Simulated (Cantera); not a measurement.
Standard-state values (1 bar) from the NASA 1993 polynomials, evaluated with Cantera. Values are per mole of reaction as written; species without (g) are pure solids or liquids, kept so even where they would boil at 1 bar.

a) 1.5 Fe + O2(g) ⇌ 0.5 Fe3O4
b) 1.2 Ti + O2(g) ⇌ 0.4 Ti3O5
c) 2 H2(g) + O2(g) ⇌ 2 H2O(g)
d) Nb + O2(g) ⇌ NbO2

Order these by ΔG° at 1575 K, most negative first.

b (-708 kJ), d (-519 kJ), c (-320 kJ), a (-309 kJ)
